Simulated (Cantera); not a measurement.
# Stirred combustor or abatement burner

A perfectly stirred reactor is fed with C₂H₆ : O₂ : N₂ = 1 : 8.54 : 32.1 (molar parts), equivalence ratio 0.41, at 4.93 atm; it is adiabatic with a 348 K inlet, and is followed from long to short residence time, starting on the burning branch (τ in s: 0.29, 0.092, 0.029, 0.0093, 0.003, 0.00094, 0.0003, 9.6e-05, 3e-05, 9.7e-06).

Detailed kinetics in Cantera: GRI-Mech 3.0 (53 species, 325 reactions).

```json
[
 {"τ (s)": "0.29", "T (K)": "1357", "x C₂H₆": "4.93e-6", "x O₂": "0.120", "x CH₂CO": "8.37e-6", "x C₂H₄": "1.82e-5", "x O": "1.87e-6", "x C₂H₂": "2.43e-6"},
 {"τ (s)": "0.092", "T (K)": "1350", "x C₂H₆": "1.42e-5", "x O₂": "0.120", "x CH₂CO": "2.28e-5", "x C₂H₄": "4.71e-5", "x O": "3.75e-6", "x C₂H₂": "3.56e-6"},
 {"τ (s)": "0.029", "T (K)": "1326", "x C₂H₆": "4.87e-5", "x O₂": "0.122", "x CH₂CO": "7.00e-5", "x C₂H₄": "0.000136", "x O": "6.37e-6", "x C₂H₂": "5.02e-6"},
 {"τ (s)": "0.0093", "T (K)": "348", "x C₂H₆": "0.0240", "x O₂": "0.205", "x CH₂CO": "<1e-12", "x C₂H₄": "<1e-12", "x O": "<1e-12", "x C₂H₂": "<1e-12"},
 {"τ (s)": "0.0030", "T (K)": "348", "x C₂H₆": "0.0240", "x O₂": "0.205", "x CH₂CO": "<1e-12", "x C₂H₄": "<1e-12", "x O": "<1e-12", "x C₂H₂": "<1e-12"},
 {"τ (s)": "0.00094", "T (K)": "348", "x C₂H₆": "0.0240", "x O₂": "0.205", "x CH₂CO": "<1e-12", "x C₂H₄": "<1e-12", "x O": "<1e-12", "x C₂H₂": "<1e-12"},
 {"τ (s)": "0.00030", "T (K)": "348", "x C₂H₆": "0.0240", "x O₂": "0.205", "x CH₂CO": "<1e-12", "x C₂H₄": "<1e-12", "x O": "<1e-12", "x C₂H₂": "<1e-12"},
 {"τ (s)": "9.6e-5", "T (K)": "348", "x C₂H₆": "0.0240", "x O₂": "0.205", "x CH₂CO": "<1e-12", "x C₂H₄": "<1e-12", "x O": "<1e-12", "x C₂H₂": "<1e-12"},
 {"τ (s)": "3.0e-5", "T (K)": "348", "x C₂H₆": "0.0240", "x O₂": "0.205", "x CH₂CO": "<1e-12", "x C₂H₄": "<1e-12", "x O": "<1e-12", "x C₂H₂": "<1e-12"},
 {"τ (s)": "9.7e-6", "T (K)": "348", "x C₂H₆": "0.0240", "x O₂": "0.205", "x CH₂CO": "<1e-12", "x C₂H₄": "<1e-12", "x O": "<1e-12", "x C₂H₂": "<1e-12"}
]
```
x: mole fraction; the columns are a selection and need not sum to one.
